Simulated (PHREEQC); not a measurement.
Consider water at 85 °C with 1.2 mmol/kgw KH2PO4, 0.29 mmol/kgw K2HPO4 and 18 mmol/kgw KCl. It is in equilibrium with CO2 at log p = -3.4 (atm). Otherwise closed; pH follows from the charge balance.

Equilibrium calculation in PHREEQC: ion-association model, wateq4f.dat.

```yaml
pH: 6.25
ionic_strength: 0.0200 mol/kgw
total_alkalinity: 0.290 meq/kg
```

| species | molality | activity | log γ |
|---|---|---|---|
| K+ | 0.0198 | 0.0168 | -0.070 |
| Cl- | 0.0180 | 0.0153 | -0.070 |
| H2PO4- | 0.00120 | 0.00104 | -0.065 |
| HPO4-2 | 0.000280 | 0.000152 | -0.264 |
| KHPO4- | 5.81e-6 | 5.01e-6 | -0.065 |
| CO2 | 4.75e-6 | 4.77e-6 | 0.002 |
| HCO3- | 4.35e-6 | 3.75e-6 | -0.065 |
| H+ | 6.37e-7 | 5.59e-7 | -0.057 |
| OH- | 6.36e-7 | 5.42e-7 | -0.070 |
| H3PO4 | 1.54e-7 | 1.55e-7 | 0.002 |
| PO4-3 | 1.31e-9 | 3.34e-10 | -0.594 |

No solid was allowed to form. Species that the database lacks are ignored. H3PO4, which wateq4f.dat lacks, is added to it with the constant of phreeqc.dat. Away from 25 °C the constants follow the database's enthalpies or fits; those with neither stay at their 25 °C values.
